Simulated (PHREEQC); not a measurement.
A solution holds 4.5 mmol/kgw NH3 and 19 mmol/kgw Na2SiO3, at 20 °C. Closed to the air; pH follows from the charge balance.

Equilibrium calculation in PHREEQC: ion-association model, wateq4f.dat.

**Question.** Give the saturation index SI = log(IAP/K) of Chalcedony (SiO2), Quartz (SiO2), SiO2(a) (SiO2), before anything precipitates. Which could form?

**Answer.** Chalcedony -0.65; Quartz -0.20; SiO2(a) -1.51. All of them are undersaturated. (pH 12.30.)
